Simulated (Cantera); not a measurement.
A closed system holds: 1 mol CHF₃, 2.2 mol F₂, 4 mol H₂, equilibrated at 2073.15 K and 750 Torr.

These are equilibrium values from Cantera (NASA tables, ideal gas, pure condensed phases), not measurements of a reactor. Candidate condensed phases: C, C₆H₆, C₇H₈, C₈H₁₈; 95 gas species. Rates play no part.

Base state: HF 0.902, H₂ 0.0970, H 0.000820, C₂H₂ (acetylene) 0.000119 (mole fractions); condensed: C(graphite).

Q: What changes in the equilibrium state with this change: F₂ from 2.2 to 0.18 mol?

A: 
```tsv
species	before	after
HF	0.902	0.543
H₂	0.0970	0.454
H	0.000820	0.00177
CH₄	3.31e-6	7.27e-5
C₂H₂ (acetylene)	0.000119	0.000557
C(graphite), mol	0.998	0.993
```

Q: What changes in the equilibrium state with this change: H₂ from 4 to 1.8 mol?

A: 
```tsv
species	before	after
HF	0.902	0.864
CF₄	<1e-9	0.127
CF₂	7.11e-8	0.00712
H₂	0.0970	8.88e-7
CF₃	<1e-9	0.000994
C₂H₂ (acetylene)	0.000119	1.09e-9
CHF₃	<1e-9	3.60e-5
H	0.000820	2.48e-6
F	4.18e-6	0.00132
C(graphite), mol	0.998	0.281
```
Gases not in the tables: C₂F₆ and larger saturated fluorocarbons.

Q: What changes in the equilibrium state with this change: pressure from 750 Torr to 100 Torr?

A: 
```json
[
 {"species": "HF", "before": "0.902", "after": "0.901"},
 {"species": "H₂", "before": "0.0970", "after": "0.0962"},
 {"species": "H", "before": "0.000820", "after": "0.00224"},
 {"species": "F", "before": "4.18e-6", "after": "1.15e-5"},
 {"species": "C₂H₂ (acetylene)", "before": "0.000119", "after": "0.000118"},
 {"species": "C(graphite), mol", "before": "0.998", "after": "0.998"}
]
```
